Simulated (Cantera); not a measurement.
**Dilute partial oxidation**

An isothermal, constant-pressure homogeneous reactor starts with C2H6 : O2 : N2 = 0.0053 : 0.0024 : 1 (molar parts), equivalence ratio 7.7, at 1048 K and 1100000 Pa.

Cantera simulation using GRI-Mech 3.0 (53 species, 325 reactions); the numbers are that mechanism's predictions, not measurements. GRI-Mech 3.0 stops at C3 and has no aromatics, soot or wall deposition, so with more carbon than oxygen in the feed, carbon stays in small species such as C2H2 where larger ones or solid carbon would form.

```csv
t (s),x C2H6,x O2,x C2H,x H2O,x CH2,x CH2O
0.000200,0.00526,0.00238,<1e-12,2.64e-10,<1e-12,8.24e-11
0.000535,0.00526,0.00238,<1e-12,1.85e-9,<1e-12,7.98e-10
0.00143,0.00526,0.00238,<1e-12,1.27e-8,<1e-12,7.34e-9
0.00382,0.00526,0.00238,<1e-12,1.11e-7,<1e-12,5.10e-8
0.0102,0.00525,0.00238,<1e-12,1.38e-6,<1e-12,2.79e-7
0.0273,0.00521,0.00237,<1e-12,2.10e-5,<1e-12,1.20e-6
0.0731,0.00439,0.00211,<1e-12,0.000478,<1e-12,1.13e-5
0.196,0.000656,2.33e-5,<1e-12,0.00290,9.83e-12,2.46e-5
0.523,0.000452,2.04e-6,<1e-12,0.00291,2.66e-12,3.55e-6
1.40,0.000310,8.72e-8,<1e-12,0.00291,1.05e-12,2.69e-7
3.74,0.000206,1.43e-10,<1e-12,0.00291,<1e-12,1.07e-8
10.0,0.000171,<1e-12,<1e-12,0.00291,<1e-12,3.17e-10
```
x: mole fraction; the columns are a selection and need not sum to one.

Equilibrium at this temperature and pressure: C2H6 1.48e-6, O2 <1e-12, C2H <1e-12, H2O 1.38e-7, CH2 <1e-12, CH2O 1.36e-10 (gas phase only).
